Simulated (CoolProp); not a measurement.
A simple Rankine cycle with acetone: condensing at 291.15 K, boiler at 1.99 MPa, turbine inlet 458.3 K, turbine efficiency 0.65, pump efficiency 0.8, no recuperator. Each further row changes one setting.

Computed with CoolProp (reference Helmholtz-energy equation of state, Lemmon 2006). It is a short technical equation, of lower accuracy than the large ones.

```csv
case,thermal efficiency (%),net work (kJ/kg),heat in (kJ/kg),turbine exit temperature (K),volume ratio over the turbine
as stated,18.0,129,716,___,___
turbine inlet 478.3 K,___,141,767,351.4,___
condensing temperature 283.15 K,___,___,733,317.0,128
boiler pressure 1.39 MPa,17.3,130,747,346.0,57.4
turbine efficiency 0.55,15.1,108,716,___,93.6
```

Q: Fill in the missing entries.

A: 
- as stated, turbine exit temperature (K): 324.4
- as stated, volume ratio over the turbine: 89.4
- turbine inlet 478.3 K, thermal efficiency (%): 18.4
- turbine inlet 478.3 K, volume ratio over the turbine: 85.2
- condensing temperature 283.15 K, thermal efficiency (%): 18.8
- condensing temperature 283.15 K, net work (kJ/kg): 138
- turbine efficiency 0.55, turbine exit temperature (K): 338.7
